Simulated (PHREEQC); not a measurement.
PHREEQC input (ion-association model, wateq4f.dat):

```
SOLUTION 1
  temp 25
  units mol/kgw
  pH 7 charge
  Cl 0.042
  Fe(3) 0.014
  S(6) 0.121132
  Mg 0.12
  Na 0.0022
END
```

Output (species under 1e-08 mol/kgw left out):

```
Initial solution 1.

-----------------------------Solution composition------------------------------

	Elements           Molality       Moles

	Cl                4.200e-02   4.200e-02
	Fe(3)             1.400e-02   1.400e-02
	Mg                1.200e-01   1.200e-01
	Na                2.200e-03   2.200e-03
	S(6)              1.211e-01   1.211e-01

----------------------------Description of solution----------------------------

                                       pH  =   3.046      Charge balance
                                       pe  =   4.000
                        Activity of water  =   0.996
                 Ionic strength (mol/kgw)  =   2.598e-01
                       Mass of water (kg)  =   1.000e+00
                 Total alkalinity (eq/kg)  =  -2.806e-02
                       Temperature (°C)  =  25.00
                  Electrical balance (eq)  =  -5.195e-11
 Percent error, 100*(Cat-|An|)/(Cat+|An|)  =  -0.00
                               Iterations  =  21
                                  Total H  = 1.110179e+02
                                  Total O  = 5.599346e+01

----------------------------Distribution of species----------------------------

                                               Log       Log       Log    mole V
   Species          Molality    Activity  Molality  Activity     Gamma  cm³/mol

   H+              1.143e-03   9.001e-04    -2.942    -3.046    -0.104      0.00
   H2O             5.551e+01   9.961e-01     1.744    -0.002     0.000     18.07
Cl            4.200e-02
   Cl-             4.184e-02   2.895e-02    -1.378    -1.538    -0.160     (0)
   FeCl+2          1.421e-04   3.860e-05    -3.847    -4.413    -0.566     (0)
   FeCl2+          6.771e-06   4.991e-06    -5.169    -5.302    -0.132     (0)
   FeCl3           1.361e-08   1.445e-08    -7.866    -7.840     0.026     (0)
Fe(3)         1.400e-02
   FeSO4+          8.624e-03   6.226e-03    -2.064    -2.206    -0.142     (0)
   Fe(SO4)2-       2.376e-03   1.751e-03    -2.624    -2.757    -0.132     (0)
   FeOH+2          1.161e-03   3.155e-04    -2.935    -3.501    -0.566     (0)
   Fe+3            3.787e-04   4.415e-05    -3.422    -4.355    -0.933     (0)
   Fe2(OH)2+4      3.524e-04   2.679e-06    -3.453    -5.572    -2.119     (0)
   Fe(OH)2+        1.583e-04   1.156e-04    -3.800    -3.937    -0.137     (0)
   FeCl+2          1.421e-04   3.860e-05    -3.847    -4.413    -0.566     (0)
   Fe3(OH)4+5      1.325e-04   6.471e-08    -3.878    -7.189    -3.311     (0)
   FeHSO4+2        5.082e-05   1.501e-05    -4.294    -4.824    -0.530     (0)
   FeCl2+          6.771e-06   4.991e-06    -5.169    -5.302    -0.132     (0)
   Fe(OH)3         1.553e-08   1.648e-08    -7.809    -7.783     0.026     (0)
   FeCl3           1.361e-08   1.445e-08    -7.866    -7.840     0.026     (0)
Mg            1.200e-01
   Mg+2            6.250e-02   2.025e-02    -1.204    -1.694    -0.489     (0)
   MgSO4           5.750e-02   6.105e-02    -1.240    -1.214     0.026     (0)
Na            2.200e-03
   Na+             2.067e-03   1.510e-03    -2.685    -2.821    -0.136     (0)
   NaSO4-          1.333e-04   9.734e-05    -3.875    -4.012    -0.137     (0)
S(6)          1.211e-01
   MgSO4           5.750e-02   6.105e-02    -1.240    -1.214     0.026     (0)
   SO4-2           4.849e-02   1.286e-02    -1.314    -1.891    -0.576     (0)
   FeSO4+          8.624e-03   6.226e-03    -2.064    -2.206    -0.142     (0)
   Fe(SO4)2-       2.376e-03   1.751e-03    -2.624    -2.757    -0.132     (0)
   HSO4-           1.583e-03   1.125e-03    -2.800    -2.949    -0.148     (0)
   NaSO4-          1.333e-04   9.734e-05    -3.875    -4.012    -0.137     (0)
   FeHSO4+2        5.082e-05   1.501e-05    -4.294    -4.824    -0.530     (0)

------------------------------Saturation indices-------------------------------

  Phase               SI** log IAP   log K(298 K,   1 atm)

  Brucite         -12.45      4.39   16.84  Mg(OH)2
  Epsomite         -1.46     -3.60   -2.14  MgSO4:7H2O
  Fe(OH)2.7Cl.3     6.44      3.40   -3.04  Fe(OH)2.7Cl0.3
  Fe(OH)3(a)       -0.11      4.78    4.89  Fe(OH)3
  Goethite          5.78      4.78   -1.00  FeOOH
  H2(g)           -14.09    -17.24   -3.15  H2
  H2O(g)           -1.51     -0.00    1.51  H2O
  Halite           -5.94     -4.36    1.58  NaCl
  Hematite         13.57      9.56   -4.01  Fe2O3
  Jarosite-Na       3.88     -1.40   -5.28  NaFe3(SO4)2(OH)6
  JarositeH         3.76     -1.63   -5.39  (H3O)Fe3(SO4)2(OH)6
  Maghemite         3.17      9.56    6.39  Fe2O3
  Mirabilite       -6.44     -7.55   -1.11  Na2SO4:10H2O
  O2(g)           -55.01    -57.90   -2.89  O2
  Thenardite       -7.35     -7.53   -0.18  Na2SO4

**For a gas, SI = log10(fugacity). Fugacity = pressure * phi / 1 atm.
  For ideal gases, phi = 1.
```

No solid was allowed to form. Examples of supersaturated solids here: Jarosite-Na, Hematite (slow to form). Others may be too. Rows of some solids may be left out of the saturation table. The pe isn't typed and stays at its default of 4, so the indices of metals, sulfur and redox gases mean little.
